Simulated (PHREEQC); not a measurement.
Part of a PHREEQC output (ion-association model, wateq4f.dat) (species under 1e-09 mol/kgw left out):

```
Initial solution 1.

-----------------------------Solution composition------------------------------

	Elements           Molality       Moles

	C(4)              2.700e-03   2.700e-03
	K                 3.200e-03   3.200e-03
	Na                5.400e-03   5.400e-03
	P                 3.200e-03   3.200e-03

----------------------------Description of solution----------------------------

                                       pH  =   7.843      Charge balance
                                       pe  =   4.000
                        Activity of water  =   1.000
                 Ionic strength (mol/kgw)  =   1.130e-02
                       Mass of water (kg)  =   1.000e+00
                 Total alkalinity (eq/kg)  =   5.400e-03
                       Total CO2 (mol/kg)  =   2.700e-03
                       Temperature (°C)  =  30.00
                  Electrical balance (eq)  =   1.312e-13
 Percent error, 100*(Cat-|An|)/(Cat+|An|)  =   0.00
                               Iterations  =   8
                                  Total H  = 1.110187e+02
                                  Total O  = 5.552705e+01

----------------------------Distribution of species----------------------------

                                               Log       Log       Log    mole V
   Species          Molality    Activity  Molality  Activity     Gamma  cm³/mol

   OH-             1.128e-06   1.009e-06    -5.948    -5.996    -0.049     (0)
   H+              1.579e-08   1.434e-08    -7.802    -7.843    -0.042      0.00
   H2O             5.551e+01   9.998e-01     1.744    -0.000     0.000     18.09
C(4)          2.700e-03
   HCO3-           2.608e-03   2.346e-03    -2.584    -2.630    -0.046     (0)
   CO2             7.148e-05   7.166e-05    -4.146    -4.145     0.001     (0)
   CO3-2           1.288e-05   8.429e-06    -4.890    -5.074    -0.184     (0)
   NaHCO3          6.344e-06   6.361e-06    -5.198    -5.196     0.001     (0)
   NaCO3-          1.078e-06   9.697e-07    -5.967    -6.013    -0.046     (0)
K             3.200e-03
   K+              3.189e-03   2.852e-03    -2.496    -2.545    -0.049     (0)
   KHPO4-          1.098e-05   9.874e-06    -4.959    -5.005    -0.046     (0)
Na            5.400e-03
   Na+             5.374e-03   4.821e-03    -2.270    -2.317    -0.047     (0)
   NaHPO4-         1.856e-05   1.669e-05    -4.731    -4.777    -0.046     (0)
   NaHCO3          6.344e-06   6.361e-06    -5.198    -5.196     0.001     (0)
   NaCO3-          1.078e-06   9.697e-07    -5.967    -6.013    -0.046     (0)
P             3.200e-03
   HPO4-2          2.727e-03   1.776e-03    -2.564    -2.751    -0.186     (0)
   H2PO4-          4.438e-04   3.991e-04    -3.353    -3.399    -0.046     (0)
   NaHPO4-         1.856e-05   1.669e-05    -4.731    -4.777    -0.046     (0)
   KHPO4-          1.098e-05   9.874e-06    -4.959    -5.005    -0.046     (0)
   PO4-3           1.616e-07   6.157e-08    -6.792    -7.211    -0.419     (0)

------------------------------Saturation indices-------------------------------

  Phase               SI** log IAP   log K(303 K,   1 atm)

  CO2(g)           -2.62     -4.14   -1.52  CO2
  H2(g)           -23.69    -26.86   -3.17  H2
  H2O(g)           -1.38     -0.00    1.38  H2O
  Nahcolite        -4.44     -4.95   -0.50  NaHCO3
  Natron           -8.59     -9.71   -1.12  Na2CO3:10H2O
  O2(g)           -34.15    -37.08   -2.93  O2
  Thermonatrite    -9.80     -9.71    0.09  Na2CO3:H2O
  Trona           -13.64    -14.65   -1.01  NaHCO3:Na2CO3:2H2O

**For a gas, SI = log10(fugacity). Fugacity = pressure * phi / 1 atm.
  For ideal gases, phi = 1.
```

Task: What share of the C does its main species hold, and what mean charge does dissolved C carry?

Result: HCO3- holds 97 % of the C; over all its species the charge per C is -0.98.

This is a speciation only: nothing precipitates in the calculation. H3PO4, which wateq4f.dat lacks, is added to it with the constant of phreeqc.dat. Rows of some solids may be left out of the saturation table. The pe isn't typed and stays at its default of 4, so the indices of metals, sulfur and redox gases mean little.
